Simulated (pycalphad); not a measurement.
**Effect of Si content in Mg-Si-Cu**

All values are pycalphad results on the COST 507 light-alloy database (1999) (1 atm), not direct measurements. The data set is of 1999 and partly superseded. Amounts are mole fractions of atoms.

```tsv
alloy	liquidus (K)	first solid	solidus (K)	phases at 730 K
Mg-0.79Si-0.26Cu (at.%)	914	hcp	752	hcp 0.97, MG2SI 0.02, CUMG2 0.01
Mg-1.58Si-0.26Cu (at.%)	928	MG2SI	752	hcp 0.95, MG2SI 0.05, CUMG2 0.01
Mg-2.37Si-0.26Cu (at.%)	969	MG2SI	752	hcp 0.92, MG2SI 0.07, CUMG2 0.01
Mg-4.74Si-0.26Cu (at.%)	1050	MG2SI	752	hcp 0.85, MG2SI 0.14, CUMG2 0.01
```

Database names, with the compositions (at.%) that they take in these runs: MG2SI: Mg 67 Si 33; CUMG2: Mg 67 Cu 33.
